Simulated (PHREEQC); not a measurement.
PHREEQC input (ion-association model, wateq4f.dat):

```
SOLUTION 1
  temp 25
  units mmol/kgw
  pH 7 charge
  S(6) 13
  Zn 13
  Cl 0.26
  Na 0.26
END
```

Output (species under 1e-08 mol/kgw left out):

```
Initial solution 1.

-----------------------------Solution composition------------------------------

	Elements           Molality       Moles

	Cl                2.600e-04   2.600e-04
	Na                2.600e-04   2.600e-04
	S(6)              1.300e-02   1.300e-02
	Zn                1.300e-02   1.300e-02

----------------------------Description of solution----------------------------

                                       pH  =   5.721      Charge balance
                                       pe  =   4.000
                        Activity of water  =   1.000
                 Ionic strength (mol/kgw)  =   3.384e-02
                       Mass of water (kg)  =   1.000e+00
                 Total alkalinity (eq/kg)  =   2.053e-13
                       Temperature (°C)  =  25.00
                  Electrical balance (eq)  =  -5.499e-11
 Percent error, 100*(Cat-|An|)/(Cat+|An|)  =  -0.00
                               Iterations  =   5
                                  Total H  = 1.110124e+02
                                  Total O  = 5.555822e+01

----------------------------Distribution of species----------------------------

                                               Log       Log       Log    mole V
   Species          Molality    Activity  Molality  Activity     Gamma  cm³/mol

   H+              2.187e-06   1.901e-06    -5.660    -5.721    -0.061      0.00
   H2O             5.551e+01   9.996e-01     1.744    -0.000     0.000     18.07
Cl            2.600e-04
   Cl-             2.569e-04   2.152e-04    -3.590    -3.667    -0.077     (0)
   ZnCl+           3.069e-06   2.579e-06    -5.513    -5.589    -0.076     (0)
   ZnOHCl          1.655e-08   1.668e-08    -7.781    -7.778     0.003     (0)
Na            2.600e-04
   Na+             2.547e-04   2.153e-04    -3.594    -3.667    -0.073     (0)
   NaSO4-          5.283e-06   4.489e-06    -5.277    -5.348    -0.071     (0)
S(6)          1.300e-02
   SO4-2           8.104e-03   4.160e-03    -2.091    -2.381    -0.290     (0)
   ZnSO4           4.309e-03   4.342e-03    -2.366    -2.362     0.003     (0)
   Zn(SO4)2-2      2.905e-04   1.468e-04    -3.537    -3.833    -0.296     (0)
   NaSO4-          5.283e-06   4.489e-06    -5.277    -5.348    -0.071     (0)
   HSO4-           9.113e-07   7.690e-07    -6.040    -6.114    -0.074     (0)
Zn            1.300e-02
   Zn+2            8.395e-03   4.452e-03    -2.076    -2.351    -0.275     (0)
   ZnSO4           4.309e-03   4.342e-03    -2.366    -2.362     0.003     (0)
   Zn(SO4)2-2      2.905e-04   1.468e-04    -3.537    -3.833    -0.296     (0)
   ZnCl+           3.069e-06   2.579e-06    -5.513    -5.589    -0.076     (0)
   ZnOH+           3.044e-06   2.567e-06    -5.517    -5.591    -0.074     (0)
   ZnOHCl          1.655e-08   1.668e-08    -7.781    -7.778     0.003     (0)
   Zn(OH)2         1.538e-08   1.550e-08    -7.813    -7.810     0.003     (0)

------------------------------Saturation indices-------------------------------

  Phase               SI** log IAP   log K(298 K,   1 atm)

  Bianchite        -2.97     -4.73   -1.76  ZnSO4:6H2O
  Goslarite        -2.77     -4.73   -1.96  ZnSO4:7H2O
  H2(g)           -19.44    -22.59   -3.15  H2
  H2O(g)           -1.51     -0.00    1.51  H2O
  Halite           -8.92     -7.33    1.58  NaCl
  Mirabilite       -8.60     -9.72   -1.11  Na2SO4:10H2O
  O2(g)           -44.30    -47.20   -2.89  O2
  Thenardite       -9.54     -9.71   -0.18  Na2SO4
  Zincite(c)       -2.05      9.09   11.14  ZnO
  Zincosite        -7.74     -4.73    3.01  ZnSO4
  Zn(OH)2-a        -3.36      9.09   12.45  Zn(OH)2
  Zn(OH)2-b        -2.66      9.09   11.75  Zn(OH)2
  Zn(OH)2-c        -3.11      9.09   12.20  Zn(OH)2
  Zn(OH)2-e        -2.41      9.09   11.50  Zn(OH)2
  Zn(OH)2-g        -2.62      9.09   11.71  Zn(OH)2
  Zn2(OH)2SO4      -3.14      4.36    7.50  Zn2(OH)2SO4
  Zn2(OH)3Cl       -6.41      8.79   15.20  Zn2(OH)3Cl
  Zn3O(SO4)2      -19.39     -0.37   19.02  ZnO:2ZnSO4
  Zn4(OH)6SO4      -5.86     22.54   28.40  Zn4(OH)6SO4
  Zn5(OH)8Cl2     -11.82     26.68   38.50  Zn5(OH)8Cl2
  ZnCl2           -16.72     -9.69    7.03  ZnCl2
  ZnMetal         -36.11    -10.35   25.76  Zn
  ZnO(a)           -2.22      9.09   11.31  ZnO
  ZnSO4:H2O        -4.16     -4.73   -0.57  ZnSO4:H2O

**For a gas, SI = log10(fugacity). Fugacity = pressure * phi / 1 atm.
  For ideal gases, phi = 1.
```

No solid was allowed to form. Rows of some solids may be left out of the saturation table. The pe isn't typed and stays at its default of 4, so the indices of metals, sulfur and redox gases mean little.
